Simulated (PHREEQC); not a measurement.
PHREEQC input (ion-association model, phreeqc.dat):

```
SOLUTION 1
  temp 25
  units mmol/kgw
  pH 7 charge
  S(6) 35
  Na 40
  Cl 1.9
  Li 1.9
END
```

Output:

```
Initial solution 1.

-----------------------------Solution composition------------------------------

	Elements           Molality       Moles

	Cl                1.900e-03   1.900e-03
	Li                1.900e-03   1.900e-03
	Na                4.000e-02   4.000e-02
	S(6)              3.500e-02   3.500e-02

----------------------------Description of solution----------------------------

                                       pH  =   1.861      Charge balance
                                       pe  =   4.000
    Specific Conductance (µS/cm,  25°C)  = 9597
                        Density (g/cm³)  =   1.00056
                               Volume (L)  =   1.00383
                        Activity of water  =   0.998
                 Ionic strength (mol/kgw)  =   7.659e-02
                       Mass of water (kg)  =   1.000e+00
                 Total alkalinity (eq/kg)  =  -3.000e-02
                       Temperature (°C)  =  25.00
                  Electrical balance (eq)  =  -2.212e-12
 Percent error, 100*(Cat-|An|)/(Cat+|An|)  =  -0.00
                               Iterations  =   9
                                  Total H  = 1.110424e+02
                                  Total O  = 5.564622e+01

----------------------------Distribution of species----------------------------

                                               Log       Log       Log    mole V
   Species          Molality    Activity  Molality  Activity     Gamma  cm³/mol

   H+              1.646e-02   1.376e-02    -1.784    -1.861    -0.078      0.00
   OH-             9.396e-13   7.343e-13   -12.027   -12.134    -0.107     -3.79
   H2O             5.551e+01   9.984e-01     1.744    -0.001     0.000     18.07
Cl            1.900e-03
   Cl-             1.900e-03   1.493e-03    -2.721    -2.826    -0.105     18.30
H(0)          2.635e-15
   H2              1.317e-15   1.341e-15   -14.880   -14.873     0.008     28.61
Li            1.900e-03
   Li+             1.835e-03   1.487e-03    -2.736    -2.828    -0.091     -1.18
   LiSO4-          6.541e-05   5.232e-05    -4.184    -4.281    -0.097     (0)
Na            4.000e-02
   Na+             3.845e-02   3.078e-02    -1.415    -1.512    -0.097     -1.14
   NaSO4-          1.546e-03   1.244e-03    -2.811    -2.905    -0.095     15.94
   NaOH            2.220e-24   2.260e-24   -23.654   -23.646     0.008     (0)
O(0)          0.000e+00
   O2              0.000e+00   0.000e+00   -62.644   -62.636     0.008     30.40
S(6)          3.500e-02
   SO4-2           1.984e-02   8.062e-03    -1.702    -2.094    -0.391     15.44
   HSO4-           1.354e-02   1.079e-02    -1.868    -1.967    -0.099     40.50
   NaSO4-          1.546e-03   1.244e-03    -2.811    -2.905    -0.095     15.94
   LiSO4-          6.541e-05   5.232e-05    -4.184    -4.281    -0.097     (0)

------------------------------Saturation indices-------------------------------

  Phase               SI** log IAP   log K(298 K,   1 atm)

  H2(g)           -11.77    -14.87   -3.10  H2
  H2O(g)           -1.50     -0.00    1.50  H2O
  Halite           -5.91     -4.34    1.57  NaCl
  O2(g)           -59.74    -62.64   -2.89  O2

**For a gas, SI = log10(fugacity). Fugacity = pressure * phi / 1 atm.
  For ideal gases, phi = 1.
```

No solid was allowed to form. Rows of some solids may be left out of the saturation table. The pe isn't typed and stays at its default of 4, so the indices of metals, sulfur and redox gases mean little.
